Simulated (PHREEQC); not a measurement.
CaCl2 is added in steps, without added water, to 1 kg of water holding 0.0065 mol CdCl2 and 0.072 mol Na2SO4, at 28 °C. Oxygen alone is held at its pressure in air (log pO2 = -0.68). The system is closed to CO2. The run lets Gypsum, Portlandite, Cd(OH)2, CdOHCl, Halite, Mirabilite precipitate or redissolve, and no other solid.

Base run: PHREEQC, ion-association model, wateq4f.dat. Each further column changes one thing. The table gives Ca+2 (mol/kgw).

```
CaCl2 added (mol)     base  Na2SO4 from 0.072 to 0.0072 mol/kgw  diluted 10-fold with water  CdCl2 left out  no solid may form
-----------------  -------  -----------------------------------  --------------------------  --------------  -----------------
0                        0                                    0                           0               0                  0
0.01167            0.00568                              0.00986                     0.00959         0.00524            0.00611
0.02917            0.00728                               0.0263                      0.0261         0.00682             0.0165
0.04083            0.00900                               0.0376                      0.0375         0.00851             0.0243
0.05833             0.0134                               0.0548                      0.0547          0.0129             0.0370
0.07                0.0183                               0.0663                      0.0662          0.0179             0.0460
0.08167             0.0251                               0.0778                      0.0778          0.0247             0.0554
0.09917             0.0382                               0.0952                      0.0951          0.0380             0.0701
0.1108              0.0481                                0.107                       0.107          0.0479             0.0802
0.1283              0.0640                                0.124                       0.124          0.0638             0.0957
0.14                0.0749                                0.136                       0.136          0.0748              0.106
```

 In at least one series the solution becomes supersaturated in solids that the run did not let form, among them Gypsum. Solids allowed in the column 'CdCl2 left out': Gypsum, Portlandite, Halite, Mirabilite.
